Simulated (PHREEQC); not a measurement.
PHREEQC input (ion-association model, wateq4f.dat):

```
SOLUTION 1
  temp 85
  units mmol/kgw
  pH 7 charge
  S(6) 6.9
  Cu(2) 6.9
  Cl 0.12
  B 0.48
SOLUTION 2
  temp 85
  units mmol/kgw
  pH 7 charge
  Cl 36.13
  Fe(3) 12
  As(5) 0.062
  F 0.042
  Na 0.172
END
SELECTED_OUTPUT 1
  -reset false
  -pH true
  -pe true
  -ionic_strength true
  -water true
  -totals As B Cl Cu F Fe Na S As(3) As(5)
    Cu(1) Cu(2) Fe(2) Fe(3) S(-2) S(6)
  -molalities H+ H3AsO4 H3BO3 Cl- Cu+2 F- Fe+2 Na+ SO4-2 Fe+3
    FeOH+2 FeOH+ Fe(OH)3- FeSO4+ FeCl+2 FeCl2+ FeCl3 FeSO4 H2BO3- NaSO4-
    HSO4- H2S HS- S-2 O2 Fe(OH)2+ Fe(OH)3 Fe(OH)4- Fe(OH)2 FeHSO4+
    OH- FeHSO4+2 BF(OH)3- BF2(OH)2- BF3OH- BF4- FeF+2 FeF2+ FeF3 HF
    HF2- CuCl2- CuCl3-2 Cu+ CuCl+ CuCl2 CuCl3- CuCl4-2 CuF+ CuOH+
    Cu(OH)2 Cu(OH)3- Cu(OH)4-2 Cu2(OH)2+2 CuSO4 Cu(HS)3- Fe(SO4)2- Fe2(OH)2+4 Fe3(OH)4+5 FeF+
    Fe(HS)2 Fe(HS)3- H2AsO3- HAsO3-2 AsO3-3 H4AsO3+ H2AsO4- HAsO4-2 AsO4-3 H3AsO3
    As3S4(HS)2- AsS(OH)(HS)- H2F2 NaF FeCl+
  -equilibrium_phases Fe(OH)3(a) Cu(OH)2 Brochantite Antlerite Atacamite Scorodite Cu3(AsO4)2:6w Jarosite-Na Halite Mirabilite
    Chalcanthite CuF2:2H2O
PRINT
  -reset false
MIX 1
  1 1
  2 0
EQUILIBRIUM_PHASES 1
  Fe(OH)3(a) 0 0
  Cu(OH)2 0 0
  Brochantite 0 0
  Antlerite 0 0
  Atacamite 0 0
  Scorodite 0 0
  Cu3(AsO4)2:6w 0 0
  Jarosite-Na 0 0
  Halite 0 0
  Mirabilite 0 0
  Chalcanthite 0 0
  CuF2:2H2O 0 0
  O2(g) -0.68 10
END
# ... the last block is repeated for the other 10 points of share of solution B
```

Selected output (columns that matter, 11 of 11 rows; share of solution B added in front):

```
share of solution B	pH	mu	As	B	Cl	Cu	F	Fe	Na	S	m_H+	m_H3AsO4	m_H3BO3	Jarosite-Na
0	4.1954	0.019373	0	0.00048	0.00012	0.0069	0	0	0	0.0069	7.2626e-05	0	0.00047999	0
0.1	3.0767	0.020442	6.2001e-06	0.00043201	0.003721	0.0062101	4.2001e-06	0.0011674	6.3287e-06	0.0061883	0.00095675	1.1551e-06	0.000432	1.0871e-05
0.2	2.8124	0.021819	1.24e-05	0.00038401	0.0073221	0.0055201	8.4001e-06	0.0023109	4.7e-06	0.0054607	0.0017637	3.661e-06	0.00038401	2.97e-05
0.3	2.6408	0.023541	1.86e-05	0.00033601	0.010923	0.0048301	1.26e-05	0.0034657	6.8244e-06	0.0047405	0.0026277	7.1083e-06	0.000336	4.4776e-05
0.4	2.5062	0.025789	2.48e-05	0.000288	0.014524	0.0041401	1.68e-05	0.0046336	1.3306e-05	0.0040291	0.0035984	1.1305e-05	0.000288	5.5494e-05
0.5	2.3967	0.028714	3.1e-05	0.00024	0.018125	0.00345	2.1e-05	0.0058324	3.0127e-05	0.0033383	0.0046546	1.6018e-05	0.00024	5.5874e-05
0.6	2.3107	0.032386	3.72e-05	0.000192	0.021726	0.00276	2.52e-05	0.0071029	7.0828e-05	0.0026953	0.0057077	2.0962e-05	0.000192	3.2373e-05
0.7	2.2406	0.036642	4.34e-05	0.000144	0.025327	0.00207	2.94e-05	0.0084	0.0001204	0.00207	0.006749	2.6052e-05	0.000144	0
0.8	2.1752	0.041168	4.96e-05	9.6e-05	0.028928	0.00138	3.36e-05	0.0096	0.0001376	0.00138	0.0078927	3.1422e-05	9.6e-05	0
0.9	2.1198	0.045997	5.58e-05	4.8e-05	0.032529	0.00069	3.78e-05	0.0108	0.0001548	0.00069	0.0090174	3.685e-05	4.8e-05	0
1	2.0724	0.05103	6.2e-05	0	0.03613	0	4.2e-05	0.012	0.000172	0	0.010114	4.2311e-05	0	0
```

Jarosite-Na forms slowly in practice; the run takes equilibrium as reached. The database's scorodite may be far more soluble than the real mineral, and it has no iron arsenate complexes; the constant wasn't checked at its source. Away from 25 °C the constants follow the database's enthalpies or fits; those with neither stay at their 25 °C values. Real BF4- forms and hydrolyses slowly; the run takes it at equilibrium. Fluoro complexes past AlF4- and FeF3 are missing from the database. The database has no arsenate complexes of Cu.
